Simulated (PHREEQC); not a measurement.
0.071 g of hydrous ferric oxide (600 m²/g; 0.2 weak and 0.005 strong sites per Fe, Dzombak-Morel constants, diffuse double layer) in 1 kg of water with 0.05 mol/kgw of an inert sodium salt and 1.4e-05 mol/kgw Na2HAsO4 and 5e-07 mol/kgw NaAsO2, at 25 °C; the pH is set by adding NaOH or the inert anion's acid. The system is closed to oxygen. The system is closed to CO2. Precipitation was switched off in this run.

All values are PHREEQC results (ion-association model, wateq4f.dat), not measurements.

Problem. Predict As sorbed (%), surface charge σ (C/m²) at pH = 4.67, 7.33, 10.

Solution. 
```json
[
 {"pH": "4.67", "As sorbed (%)": "92.5", "surface charge σ (C/m²)": "0.187"},
 {"pH": "7.33", "As sorbed (%)": "92.0", "surface charge σ (C/m²)": "0.010"},
 {"pH": "10", "As sorbed (%)": "0.0", "surface charge σ (C/m²)": "-0.084"}
]
```
